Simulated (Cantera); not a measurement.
Cantera with NASA thermochemical tables; ideal gases at 1 bar, condensed phases pure. Values are per mole of reaction as written; species without (g) are pure solids or liquids, kept so even where they would boil at 1 bar. NbO: taken at fixed stoichiometry.

8 NbO + 6 NO2(g) → 4 Nb2O5 + 3 N2(g)

| T (K) | ΔH° (kJ) | ΔS° (J/K) | ΔG° (kJ) | log10 K |
|---|---|---|---|---|
| 948 | … | … | … | … |
| 1048 | … | … | … | … |
| 1148 | -4383.7 | -586.1 | -3710.8 | 168.84 |
| 1248 | -4377.4 | -580.9 | -3652.4 | 152.87 |
| 1348 | -4371.6 | -576.5 | -3594.6 | 139.29 |
| 1448 | -4366.5 | -572.8 | -3537.1 | 127.59 |
| 1548 | … | … | … | … |

Complete the blanks.


- 948, ΔH° (kJ): -4397.4
- 948, ΔS° (J/K): -599.3
- 948, ΔG° (kJ): -3829.3
- 948, log10 K: 210.99
- 1048, ΔH° (kJ): -4390.4
- 1048, ΔS° (J/K): -592.2
- 1048, ΔG° (kJ): -3769.7
- 1048, log10 K: 187.89
- 1548, ΔH° (kJ): -4362.0
- 1548, ΔS° (J/K): -569.8
- 1548, ΔG° (kJ): -3480.0
- 1548, log10 K: 117.42
